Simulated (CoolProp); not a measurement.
A single-stage vapour-compression cycle with the fluid: evaporating at 295.15 K (dew point), condensing at 325.15 K (bubble point), superheat 5 K, subcooling 0 K, compressor efficiency 0.8, no pressure losses. The same conditions are run with several fluids, on thermodynamics alone (safety and materials aside).

The numbers come from the reference Helmholtz-energy equation of state of each fluid (neopentane: Lemmon 2006; R21: Platzer 1990; 1-butene: Lemmon 2005; cyclopentane: Gedanitz 2015; propane: Lemmon 2009; R124: de Vries 1995) in CoolProp. The equations of Platzer and Polt are older, rougher fits.

Q: Rank neopentane, R21, 1-butene, cyclopentane, propane, R124 by cooling COP, highest first.

A: cyclopentane (7.24), R21 (7.11), 1-butene (6.88), neopentane (6.74), R124 (6.64), propane (6.29)

| fluid | pressure ratio | discharge temperature (K) | refrigerating effect (kJ/kg) | volumetric capacity (kJ/m³) |
|---|---|---|---|---|
| neopentane | 2.41 | 325.2 | 243 | 1160 |
| R21 | 2.55 | 350.9 | 203 | 1440 |
| 1-butene | 2.31 | 333.7 | 300 | 1980 |
| cyclopentane | 2.95 | 340.1 | 359 | 385 |
| propane | 2.03 | 336.1 | 265 | 4900 |
| R124 | 2.34 | 331.4 | 117 | 2470 |

The compression ends wet for: neopentane.
